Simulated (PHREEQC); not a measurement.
Make-up at 65 °C: 0.0043 mol/kgw ZnSO4, 0.0044 mol/kgw MgSO4, 0.092 mol/kgw HCl and 0.0039 mol/kgw Na2SO4. Closed to the air; pH follows from the charge balance.

The numbers come from PHREEQC with the ion-association model, wateq4f.dat.

Problem. Give the saturation index SI = log(IAP/K) of Halite (NaCl), Goslarite (ZnSO4:7H2O), before anything precipitates. Which could form?

Solution. Halite -5.06; Goslarite -4.65. All of them are undersaturated. (pH 1.18.)

At this temperature some constants are extrapolated from 25 °C, and those without enthalpy data are left unchanged.
